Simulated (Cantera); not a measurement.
Cantera run:

```python
import numpy as np
import cantera as ct

gas_names = """
    C CCL CCLF3 CCL2 CCL2F2 CCL3 CCL3F CCL4 CF CF2 CF3 CF4 CH CHCL CHCLF2 CHCL2F CHCL3 CHF3 CH2 CH2CLF
    CH2CL2 CH2F2 CH3 CH3CL CH3F CH4 C2 C2CL2 C2CL4 C2CL6 C2F2 C2F4 C2H C2HCL C2HF C2H2,acetylene
    C2H2,vinylidene C2H3,vinyl C2H4 C2H5 C2H6 C3 C3H3,propargyl C3H4,allene C3H4,propyne C3H4,cyclo-
    C3H5,allyl C3H6,propylene C3H6,cyclo- C3H7,n-propyl C3H7,i-propyl C3H8 C4 C4H2 C4H4,1,3-cyclo-
    C4H6,butadiene C4H6,2-butyne C4H6,cyclo- C4H8,1-butene C4H8,cis2-buten C4H8,tr2-butene
    C4H8,isobutene C4H8,cyclo- C4H9,n-butyl C4H9,i-butyl C4H9,s-butyl C4H9,t-butyl C4H10,isobutane
    C4H10,n-butane C5 C5H6,1,3cyclo- C5H8,cyclo- C5H10,1-pentene C5H10,cyclo- C5H11,pentyl
    C5H11,t-pentyl C5H12,n-pentane C5H12,i-pentane CH3C(CH3)2CH3 C6H2 C6H5,phenyl C6H6 C6H10,cyclo-
    C6H12,1-hexene C6H12,cyclo- C6H13,n-hexyl C7H7,benzyl C7H8 C7H14,1-heptene C7H15,n-heptyl
    C7H16,n-heptane C8H8,styrene C8H10,ethylbenz C8H16,1-octene C8H17,n-octyl C8H18,isooctane
    C8H18,n-octane C9H19,n-nonyl C10H8,naphthale C10H21,n-decyl C12H9,o-bipheny C12H10,bipheny CL CLF
    CLF3 CL2 F F2 H HCL HF H2 H2F2 H3F3 H4F4 H5F5 H6F6 H7F7
""".split()
cond_names = """
    C(gr) C6H6(L) C7H8(L) C8H18(L),n-octa
""".split()


def load(file, names, dense=False):
    # The tables refer to 1 bar. Condensed volumes are neglected.
    table = {s.name: s for s in ct.Species.list_from_file(file)}
    out = []
    for n in names:
        d = dict(table[n].input_data)
        d["thermo"] = dict(d["thermo"], **{"reference-pressure": 1e5})
        if dense:
            d["equation-of-state"] = {"model": "constant-volume", "density": "1e6 g/cm^3"}
        out.append(ct.Species.from_dict(d))
    return out


gas = ct.Solution(thermo="ideal-gas", species=load("nasa_gas.yaml", gas_names))
cond = {s.name: ct.Solution(thermo="fixed-stoichiometry", species=[s], name=s.name)
        for s in load("nasa_condensed.yaml", cond_names, dense=True)}
atoms = {
    'C2F6': {'C': 2, 'F': 6},
    'H2': {'H': 2},
    'HCl': {'H': 1, 'CL': 1},
}
top_T = {'C(gr)': 4500}  # K; cautious upper limits of use, not melting points


def equilibrate(T, P, feed):
    n = {}
    for name, mol in feed.items():
        for a, k in atoms[name].items():
            n[a] = n.get(a, 0.0) + k * mol
    gas.TPX = T, P, n
    mass = sum(n.values()) * gas.mean_molecular_weight
    gas.equilibrate("TP")
    valid = [c for c in cond.values() if c.min_temp <= T <= top_T.get(c.name, c.max_temp)]
    mix = ct.Mixture([(gas, mass / gas.mean_molecular_weight)] + [(c, 0.0) for c in valid])
    mix.T, mix.P = T, P
    mix.equilibrate("TP", solver="vcs", rtol=1e-11, max_steps=5000)
    return mix


results = []
T = 1350  # K
P = 133.322  # Pa
for m in [0.18, 0.23, 0.3, 0.39, 0.51, 0.66, 0.87, 1.1, 1.5, 1.9, 2.5, 3.3, 4.3]:
    feed = {'C2F6': 1, 'H2': m, 'HCl': 0.023}  # mol
    mix = equilibrate(T, P, feed)
    results.append((T, P, feed, dict(zip(mix.species_names, mix.species_moles))))
    x = sorted(zip(gas.X, gas.species_names), reverse=True)
    print(f"T = {T:g} K  P = {P:g} Pa  n(H2) = {m:g} mol  gas = {mix.phase_moles(0):.4g} mol")
    print("   x: " + "  ".join(f"{s} {v:.3e}" for v, s in x if v > 0.0001))
    print("   condensed (mol): " + ("  ".join(f"{mix.phase(i).name} {mix.phase_moles(i):.4g}"
          for i in range(1, mix.n_phases) if mix.phase_moles(i) > 1e-12) or "none"))
```

Output:

```
T = 1350 K  P = 133.322 Pa  n(H2) = 0.18 mol  gas = 1.807 mol
   x: CF4 7.769e-01  HF 2.106e-01  CL 1.017e-02  HCL 1.341e-03  CCLF3 4.568e-04  CL2 3.793e-04
   condensed (mol): C(gr) 0.5949
T = 1350 K  P = 133.322 Pa  n(H2) = 0.23 mol  gas = 1.882 mol
   x: CF4 7.329e-01  HF 2.551e-01  CL 9.581e-03  HCL 1.553e-03  CCLF3 4.120e-04  CL2 3.367e-04
   condensed (mol): C(gr) 0.6197
T = 1350 K  P = 133.322 Pa  n(H2) = 0.3 mol  gas = 1.987 mol
   x: CF4 6.768e-01  HF 3.118e-01  CL 8.853e-03  HCL 1.790e-03  CCLF3 3.586e-04  CL2 2.875e-04
   condensed (mol): C(gr) 0.6546
T = 1350 K  P = 133.322 Pa  n(H2) = 0.39 mol  gas = 2.121 mol
   x: CF4 6.127e-01  HF 3.765e-01  CL 8.049e-03  HCL 2.015e-03  CCLF3 3.026e-04  CL2 2.377e-04
   condensed (mol): C(gr) 0.6994
T = 1350 K  P = 133.322 Pa  n(H2) = 0.51 mol  gas = 2.301 mol
   x: CF4 5.390e-01  HF 4.511e-01  CL 7.159e-03  HCL 2.217e-03  CCLF3 2.445e-04  CL2 1.880e-04
   condensed (mol): C(gr) 0.7593
T = 1350 K  P = 133.322 Pa  n(H2) = 0.66 mol  gas = 2.525 mol
   x: HF 5.295e-01  CF4 4.615e-01  CL 6.263e-03  HCL 2.366e-03  CCLF3 1.904e-04  CL2 1.439e-04
   condensed (mol): C(gr) 0.8341
T = 1350 K  P = 133.322 Pa  n(H2) = 0.87 mol  gas = 2.84 mol
   x: HF 6.184e-01  CF4 3.735e-01  CL 5.294e-03  HCL 2.463e-03  CCLF3 1.373e-04  CL2 1.028e-04
   condensed (mol): C(gr) 0.9388
T = 1350 K  P = 133.322 Pa  n(H2) = 1.1 mol  gas = 3.184 mol
   x: HF 6.957e-01  CF4 2.971e-01  CL 4.489e-03  HCL 2.488e-03
   condensed (mol): C(gr) 1.054
T = 1350 K  P = 133.322 Pa  n(H2) = 1.5 mol  gas = 3.783 mol
   x: HF 7.966e-01  CF4 1.973e-01  CL 3.485e-03  HCL 2.450e-03
   condensed (mol): C(gr) 1.253
T = 1350 K  P = 133.322 Pa  n(H2) = 1.9 mol  gas = 4.382 mol
   x: HF 8.700e-01  CF4 1.247e-01  CL 2.773e-03  HCL 2.387e-03
   condensed (mol): C(gr) 1.453
T = 1350 K  P = 133.322 Pa  n(H2) = 2.5 mol  gas = 5.281 mol
   x: HF 9.488e-01  CF4 4.682e-02  HCL 2.354e-03  CL 1.962e-03
   condensed (mol): C(gr) 1.753
T = 1350 K  P = 133.322 Pa  n(H2) = 3.3 mol  gas = 6.323 mol
   x: HF 9.489e-01  H2 4.744e-02  HCL 3.637e-03
   condensed (mol): C(gr) 2
T = 1350 K  P = 133.322 Pa  n(H2) = 4.3 mol  gas = 7.323 mol
   x: HF 8.193e-01  H2 1.775e-01  HCL 3.140e-03
   condensed (mol): C(gr) 2
```

Equilibrium computed with Cantera from the NASA thermochemical tables; the gas is ideal and each condensed phase is pure. The feed counts by its element totals alone. Gases not in the tables: C2F6 and larger saturated fluorocarbons.
